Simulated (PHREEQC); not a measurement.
Part of a PHREEQC output (ion-association model, wateq4f.dat) (species under 1e-09 mol/kgw left out):

```
Initial solution 1.

-----------------------------Solution composition------------------------------

	Elements           Molality       Moles

	Cl                3.100e-05   3.100e-05
	Cu(2)             4.300e-03   4.300e-03
	K                 3.100e-05   3.100e-05
	N(5)              1.200e-02   1.200e-02
	S(6)              4.300e-03   4.300e-03

----------------------------Description of solution----------------------------

                                       pH  =   2.025      Charge balance
                                       pe  =   4.000
                        Activity of water  =   0.999
                 Ionic strength (mol/kgw)  =   2.435e-02
                       Mass of water (kg)  =   1.000e+00
                 Total alkalinity (eq/kg)  =  -1.200e-02
                       Temperature (°C)  =  20.00
                  Electrical balance (eq)  =   1.318e-15
 Percent error, 100*(Cat-|An|)/(Cat+|An|)  =   0.00
                               Iterations  =   9
                                  Total H  = 1.110244e+02
                                  Total O  = 5.555942e+01

----------------------------Distribution of species----------------------------

                                               Log       Log       Log    mole V
   Species          Molality    Activity  Molality  Activity     Gamma  cm³/mol

   H+              1.070e-02   9.448e-03    -1.971    -2.025    -0.054      0.00
   H2O             5.551e+01   9.995e-01     1.744    -0.000     0.000     18.05
Cl            3.100e-05
   Cl-             3.086e-05   2.648e-05    -4.511    -4.577    -0.067     (0)
   CuCl+           1.382e-07   1.188e-07    -6.860    -6.925    -0.066     (0)
Cu(2)         4.300e-03
   Cu+2            3.730e-03   2.139e-03    -2.428    -2.670    -0.242     (0)
   CuSO4           5.697e-04   5.729e-04    -3.244    -3.242     0.002     (0)
   CuCl+           1.382e-07   1.188e-07    -6.860    -6.925    -0.066     (0)
   CuOH+           2.631e-09   2.263e-09    -8.580    -8.645    -0.066     (0)
K             3.100e-05
   K+              3.073e-05   2.637e-05    -4.512    -4.579    -0.067     (0)
   KSO4-           2.656e-07   2.304e-07    -6.576    -6.638    -0.062     (0)
N(5)          1.200e-02
   NO3-            1.200e-02   1.025e-02    -1.921    -1.989    -0.068     (0)
S(6)          4.300e-03
   SO4-2           2.430e-03   1.359e-03    -2.614    -2.867    -0.252     (0)
   HSO4-           1.300e-03   1.122e-03    -2.886    -2.950    -0.064     (0)
   CuSO4           5.697e-04   5.729e-04    -3.244    -3.242     0.002     (0)
   KSO4-           2.656e-07   2.304e-07    -6.576    -6.638    -0.062     (0)

------------------------------Saturation indices-------------------------------

  Phase               SI** log IAP   log K(293 K,   1 atm)

  Antlerite       -11.07     -2.78    8.29  Cu3(OH)4SO4
  Atacamite       -11.42     -3.84    7.57  Cu2(OH)3Cl
  Brochantite     -16.74     -1.40   15.34  Cu4(OH)6SO4
  Chalcanthite     -2.88     -5.54   -2.66  CuSO4:5H2O
  Cu(OH)2          -7.45      1.38    8.83  Cu(OH)2
  Cu2(OH)3NO3     -10.71     -1.26    9.46  Cu2(OH)3NO3
  CuOCuSO4        -16.13     -4.16   11.97  CuO:CuSO4
  CuSO4            -8.77     -5.54    3.24  CuSO4
  H2(g)           -12.05    -15.18   -3.13  H2
  H2O(g)           -1.64     -0.00    1.64  H2O
  Langite         -18.68     -1.40   17.29  Cu4(OH)6SO4:H2O
  Melanothallite  -15.71    -11.82    3.88  CuCl2
  O2(g)           -60.81    -63.67   -2.85  O2
  Tenorite         -6.43      1.38    7.81  CuO

**For a gas, SI = log10(fugacity). Fugacity = pressure * phi / 1 atm.
  For ideal gases, phi = 1.
```

Problem. What share of the S does its main species hold, and what mean charge does dissolved S carry?

Solution. SO4-2 holds 57 % of the S; over all its species the charge per S is -1.43.

This is a speciation only: nothing precipitates in the calculation. Species that the database lacks are ignored. Rows of some solids may be left out of the saturation table. The pe isn't typed and stays at its default of 4, so the indices of metals, sulfur and redox gases mean little.
